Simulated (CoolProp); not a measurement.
A single-stage vapour-compression cycle with the fluid: evaporating at 301.15 K (dew point), condensing at 356.15 K (bubble point), superheat 2 K, subcooling 5 K, compressor efficiency 0.7, no pressure losses. The same conditions are run with several fluids, on thermodynamics alone (safety and materials aside).

The numbers come from the reference Helmholtz-energy equation of state of each fluid (CF3OCH3 (HFE-143m): Akasaka 2012; 1-butene: Lemmon 2005; propylene: Lemmon 2013; R152A: Outcalt 1996; R113: Marx 1992; R22: Kamei 1995) in CoolProp.

### Question
Rank CF3OCH3 (HFE-143m), 1-butene, propylene, R152A, R113, R22 by cooling COP, highest first.

### Answer
R113 (3.12), 1-butene (2.94), R152A (2.81), R22 (2.53), CF3OCH3 (HFE-143m) (2.51), propylene (2.30)

```
fluid               pressure ratio  discharge temperature (K)  refrigerating effect (kJ/kg)  volumetric capacity (kJ/m³)
------------------  --------------  -------------------------  ----------------------------  ---------------------------
CF3OCH3 (HFE-143m)            3.77                      366.9                          96.5                         2860
1-butene                      3.91                      365.7                           236                         1880
propylene                     3.16                      377.4                           178                         4630
R152A                         3.83                      381.9                           179                         3570
R113                          5.69                      357.3                           104                          400
R22                           3.43                      390.3                           110                         5210
```
